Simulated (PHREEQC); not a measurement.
0.031 mol of Quartz (SiO2) reacts with 1 kg of water at 25 °C by the database's rate law, with 5.5 m² per mol, salt factor 1. Oxygen is held at 0.21 atm. No CO2 enters from the air. Nothing may precipitate in this run.

Computed with PHREEQC (ion-association model, phreeqc.dat).

```csv
time (s),dissolved Si (mol/kgw),SI of Quartz
100000,3.46e-10,-5.48
158000,5.47e-10,-5.28
251000,8.70e-10,-5.08
398000,1.38e-9,-4.88
631000,2.19e-9,-4.68
1000000,3.46e-9,-4.48
1580000,5.47e-9,-4.28
2510000,8.70e-9,-4.08
3980000,1.38e-8,-3.88
6310000,2.19e-8,-3.68
1.00e7,3.46e-8,-3.48
1.58e7,5.47e-8,-3.28
2.51e7,8.69e-8,-3.08
3.98e7,1.38e-7,-2.88
6.31e7,2.18e-7,-2.68
1.00e8,3.46e-7,-2.48
```

Complexes and solids missing from the database can't appear.
